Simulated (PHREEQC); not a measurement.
Part of a PHREEQC output (ion-association model, wateq4f.dat) (species under 1e-09 mol/kgw left out):

```
Initial solution 1.

-----------------------------Solution composition------------------------------

	Elements           Molality       Moles

	C(4)              3.909e-04   3.909e-04  Equilibrium with CO2(g)
	F                 6.830e-02   6.830e-02
	N(-3)             5.000e-04   5.000e-04
	Si                1.800e-03   1.800e-03

----------------------------Description of solution----------------------------

                                       pH  =   2.124      Charge balance
                                       pe  =   4.000
                        Activity of water  =   0.999
                 Ionic strength (mol/kgw)  =   1.053e-02
                       Mass of water (kg)  =   1.000e+00
                 Total alkalinity (eq/kg)  =  -6.780e-02
                       Total CO2 (mol/kg)  =   3.909e-04
                       Temperature (°C)  =  20.00
                  Electrical balance (eq)  =  -5.941e-17
 Percent error, 100*(Cat-|An|)/(Cat+|An|)  =  -0.00
                               Iterations  =  17
                                  Total H  = 1.110750e+02
                                  Total O  = 5.550700e+01

----------------------------Distribution of species----------------------------

                                               Log       Log       Log    mole V
   Species          Molality    Activity  Molality  Activity     Gamma  cm³/mol

   H+              8.230e-03   7.509e-03    -2.085    -2.124    -0.040      0.00
   H2O             5.551e+01   9.989e-01     1.744    -0.000     0.000     18.05
C(4)          3.909e-04
   CO2             3.909e-04   3.919e-04    -3.408    -3.407     0.001     (0)
   HCO3-           2.394e-08   2.164e-08    -7.621    -7.665    -0.044     (0)
F             6.830e-02
   HF              4.113e-02   4.123e-02    -1.386    -1.385     0.001     (0)
   H2F2            5.281e-03   5.294e-03    -2.277    -2.276     0.001     (0)
   F-              4.454e-03   4.003e-03    -2.351    -2.398    -0.046     (0)
   SiF6-2          1.800e-03   1.196e-03    -2.745    -2.922    -0.178     (0)
   HF2-            6.758e-04   6.072e-04    -3.170    -3.217    -0.046     (0)
N(-3)         5.000e-04
   NH4+            5.000e-04   4.503e-04    -3.301    -3.347    -0.045     (0)
Si            1.800e-03
   SiF6-2          1.800e-03   1.196e-03    -2.745    -2.922    -0.178     (0)

------------------------------Saturation indices-------------------------------

  Phase               SI** log IAP   log K(293 K,   1 atm)

  Chalcedony       -6.81    -10.42   -3.61  SiO2
  CO2(g)           -2.00     -3.41   -1.41  CO2
  Cristobalite     -6.77    -10.42   -3.66  SiO2
  H2(g)           -12.25    -15.38   -3.13  H2
  H2O(g)           -1.64     -0.00    1.64  H2O
  NH3(g)          -12.49    -10.62    1.87  NH3
  O2(g)           -60.41    -63.27   -2.85  O2
  Quartz           -6.37    -10.42   -4.06  SiO2
  Silicagel        -7.35    -10.42   -3.07  SiO2
  SiO2(a)          -7.67    -10.42   -2.75  SiO2

**For a gas, SI = log10(fugacity). Fugacity = pressure * phi / 1 atm.
  For ideal gases, phi = 1.
```

### Question
What share of the F does its main species hold, and what mean charge does dissolved F carry?

### Answer
HF holds 60 % of the F; over all its species the charge per F is -0.13.

No solid was allowed to form. wateq4f.dat counts part of the HF as a dimer, H2F2, which phreeqc.dat doesn't know; its constant is uncertain. SiF6-2 is the database's only silicon fluoride. Rows of some solids may be left out of the saturation table. The pe isn't typed and stays at its default of 4, so the indices of metals, sulfur and redox gases mean little.
